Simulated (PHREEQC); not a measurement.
0.026 g of hydrous ferric oxide (600 m²/g; 0.2 weak and 0.005 strong sites per Fe, Dzombak-Morel constants, diffuse double layer) in 1 kg of water with 0.1 mol/kgw of an inert sodium salt and 8.8e-05 mol CdCl2 and 1.7e-05 mol Ag2SO4, at 25 °C; the pH is set by adding NaOH or the inert anion's acid. O2 is buffered at 0.21 atm. No CO2 enters from the air. Precipitation was switched off in this run.

Base run: PHREEQC, ion-association model, wateq4f.dat. Each further column changes one thing. The table gives Cd sorbed (%).

```csv
pH,base,no electrostatic term (-no_edl),background salt from 0.1 to 0.01 mol/kgw,oxide from 0.026 to 0.13 g/kgw
3,0.0,0.0,0.0,0.0
4,0.0,0.0,0.0,0.0
5,0.1,0.1,0.1,0.2
5.5,0.3,0.6,0.4,1.5
6.5,1.7,2.7,1.9,8.5
7.5,10.6,25.7,11.8,42.2
8.5,29.3,54.4,29.2,92.5
9,33.7,59.5,32.7,98.5
10,35.5,60.1,34.2,99.9
11,32.6,34.1,32.5,99.9
```

In at least one series the solution becomes supersaturated in solids that the run did not let form, among them Cd(OH)2, Cerargyrite. The oxide is taken as insoluble; below pH 4 it would dissolve.
